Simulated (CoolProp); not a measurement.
The fluid at 266.28 K and 1.18 MPa is throttled through a valve to 0.148 MPa with no heat exchange. The same conditions are run with several fluids, on thermodynamics alone (safety and materials aside).

Computed with CoolProp (reference Helmholtz-energy equation of state of each fluid (R1336mzz(E): Akasaka 2023; tetradecamethylhexasiloxane (MD4M): Thol 2019; isopentane: Lemmon 2006; n-pentane: Thol 2019; n-undecane: Aleksandrov 2011)).

```json
[
 {"fluid": "R1336mzz(E)", "temperature change (K)": "+0.3", "final density (kg/m³)": "1420"},
 {"fluid": "tetradecamethylhexasiloxane (MD4M)", "temperature change (K)": "+0.5", "final density (kg/m³)": "917"},
 {"fluid": "isopentane", "temperature change (K)": "+0.5", "final density (kg/m³)": "646"},
 {"fluid": "n-pentane", "temperature change (K)": "+0.4", "final density (kg/m³)": "652"},
 {"fluid": "n-undecane", "temperature change (K)": "+0.5", "final density (kg/m³)": "761"}
]
```
